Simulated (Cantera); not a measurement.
Cantera with NASA thermochemical tables; ideal gases at 1 bar, condensed phases pure. Values are per mole of reaction as written; species without (g) are pure solids or liquids, kept so even where they would boil at 1 bar.

5 NO(g) + 2 Nb → 5 N(g) + Nb2O5, with ΔH° = 7.6 kJ and ΔS° = -222.5 J/K at 300 K.

**Question.** How far is the shortcut ΔG° ≈ ΔH°(300 K) − T·ΔS°(300 K) from the full temperature-dependent value at 525, 725, 925, 1125, 1325, 1525 K?

**Answer.** 
| T (K) | shortcut (kJ) | full (kJ) | difference (kJ) | difference in log10 K |
|---|---|---|---|---|
| 525 | 124.4 | 121.3 | 3.1 | -0.30 |
| 725 | 168.9 | 158.7 | 10.2 | -0.74 |
| 925 | 213.4 | 192.9 | 20.5 | -1.16 |
| 1125 | 257.9 | 224.7 | 33.2 | -1.54 |
| 1325 | 302.4 | 254.7 | 47.8 | -1.88 |
| 1525 | 346.9 | 283.1 | 63.8 | -2.19 |
The shortcut ignores the heat-capacity change of the reaction.
